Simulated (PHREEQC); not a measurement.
# Brine (model solution)

Dissolve 9.6 mmol/kgw MgCl2, 54 mmol/kgw Na2SO4 and 0.052 mmol/kgw H4SiO4 at 25 °C. Closed to the air; pH follows from the charge balance.

Computed with PHREEQC (ion-association model, wateq4f.dat).

### Question
Give the saturation index SI = log(IAP/K) of SiO2(a) (SiO2), Brucite (Mg(OH)2), Epsomite (MgSO4:7H2O), Mirabilite (Na2SO4:10H2O), Quartz (SiO2), before anything precipitates. Which could form?

### Answer
SiO2(a) -1.55; Brucite -5.66; Epsomite -2.52; Mirabilite -3.00; Quartz -0.29. All of them are undersaturated. (pH 6.98.)
